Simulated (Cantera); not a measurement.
Source: NASA polynomial tables (part measured, part estimated), evaluated in Cantera. Values are per mole of reaction as written; species without (g) are pure solids or liquids, kept so even where they would boil at 1 bar.

Task: Between 300 and 1000 K, where is each reaction favourable under standard conditions?
- 2 NO2(g) + 8 Li(g) → N2(g) + 4 Li2O

Result: 
- 2 NO2(g) + 8 Li(g) → N2(g) + 4 Li2O: ΔG° is -3363 kJ at 300 K and -2514 kJ at 1000 K; it stays negative (K > 1). ΔH° is -3690 kJ and ΔS° -1176 J/K at 1000 K.
